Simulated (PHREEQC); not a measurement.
A made-up water analysis in mg/kgw, 20 °C, pH 2.51, pe 12.9:

```csv
constituent,mg/kgw
Na,770
K,41.4
Ca,820
Mg,127
Cl,951
S(6) as SO4,4600
Ni,130
B,5.89
Sr,0.755
Al,341
O(0) (dissolved oxygen),0.583
```

Valence states are taken as typed.

The numbers come from PHREEQC with the ion-association model, wateq4f.dat.

### Question
Give the saturation index SI = log(IAP/K) of Halite (NaCl), Morenosite (NiSO4:7H2O), AlumK (KAl(SO4)2:12H2O), Mirabilite (Na2SO4:10H2O), before anything precipitates. Which could form?

### Answer
Halite -4.87; Morenosite -3.02; AlumK -5.65; Mirabilite -3.99. All of them are undersaturated. (pH 2.51.)
